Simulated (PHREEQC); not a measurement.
Part of a PHREEQC output (ion-association model, phreeqc.dat) (species under 1e-09 mol/kgw left out):

```
Initial solution 1.

-----------------------------Solution composition------------------------------

	Elements           Molality       Moles

	Cl                2.001e-01   2.001e-01
	Cu(2)             1.000e-01   1.000e-01
	Na                3.200e-04   3.200e-04
	S(6)              1.600e-04   1.600e-04

----------------------------Description of solution----------------------------

                                       pH  =   3.960      Charge balance
                                       pe  =   4.000
    Specific Conductance (µS/cm,  25°C)  = 16473
                        Density (g/cm³)  =   1.00920
                               Volume (L)  =   1.00423
                        Activity of water  =   0.995
                 Ionic strength (mol/kgw)  =   2.727e-01
                       Mass of water (kg)  =   1.000e+00
                 Total alkalinity (eq/kg)  =  -1.200e-04
                       Temperature (°C)  =  25.00
                  Electrical balance (eq)  =  -6.212e-17
 Percent error, 100*(Cat-|An|)/(Cat+|An|)  =  -0.00
                               Iterations  =   9
                                  Total H  = 1.110126e+02
                                  Total O  = 5.550688e+01

----------------------------Distribution of species----------------------------

                                               Log       Log       Log    mole V
   Species          Molality    Activity  Molality  Activity     Gamma  cm³/mol

   H+              1.396e-04   1.097e-04    -3.855    -3.960    -0.105      0.00
   H2O             5.551e+01   9.951e-01     1.744    -0.002     0.000     18.07
Cl            2.001e-01
   Cl-             1.861e-01   1.289e-01    -0.730    -0.890    -0.160     18.53
   CuCl+           1.288e-02   8.951e-03    -1.890    -2.048    -0.158      1.26
   CuCl2           5.818e-04   6.195e-04    -3.235    -3.208     0.027     31.02
   CuCl3-          4.076e-07   2.833e-07    -6.390    -6.548    -0.158     (0)
Cu(2)         1.000e-01
   Cu+2            8.643e-02   2.580e-02    -1.063    -1.588    -0.525    -25.66
   CuCl+           1.288e-02   8.951e-03    -1.890    -2.048    -0.158      1.26
   CuCl2           5.818e-04   6.195e-04    -3.235    -3.208     0.027     31.02
   CuSO4           8.991e-05   9.574e-05    -4.046    -4.019     0.027     13.09
   Cu2(OH)2+2      8.185e-06   2.399e-06    -5.087    -5.620    -0.533     (0)
   CuOH+           3.369e-06   2.341e-06    -5.473    -5.631    -0.158     (0)
   CuCl3-          4.076e-07   2.833e-07    -6.390    -6.548    -0.158     (0)
   Cu(OH)2         4.169e-08   4.439e-08    -7.380    -7.353     0.027     (0)
Na            3.200e-04
   Na+             3.200e-04   2.348e-04    -3.495    -3.629    -0.134     -0.84
   NaSO4-          2.941e-08   2.139e-08    -7.532    -7.670    -0.138     18.28
S(6)          1.600e-04
   CuSO4           8.991e-05   9.574e-05    -4.046    -4.019     0.027     13.09
   SO4-2           6.980e-05   1.817e-05    -4.156    -4.741    -0.584     16.36
   HSO4-           2.633e-07   1.938e-07    -6.579    -6.713    -0.133     40.72
   NaSO4-          2.941e-08   2.139e-08    -7.532    -7.670    -0.138     18.28

------------------------------Saturation indices-------------------------------

  Phase               SI** log IAP   log K(298 K,   1 atm)

  H2(g)           -15.97    -19.07   -3.10  H2
  H2O(g)           -1.50     -0.00    1.50  H2O
  Halite           -6.09     -4.52    1.57  NaCl
  O2(g)           -51.35    -54.24   -2.89  O2

**For a gas, SI = log10(fugacity). Fugacity = pressure * phi / 1 atm.
  For ideal gases, phi = 1.
```

Task: What share of the S does its main species hold, and what mean charge does dissolved S carry?

Result: CuSO4 holds 56 % of the S; over all its species the charge per S is -0.87.

This is a speciation only: nothing precipitates in the calculation. Rows of some solids may be left out of the saturation table. The pe isn't typed and stays at its default of 4, so the indices of metals, sulfur and redox gases mean little. The printed conductance leaves out ions that have no diffusion coefficient in the database.
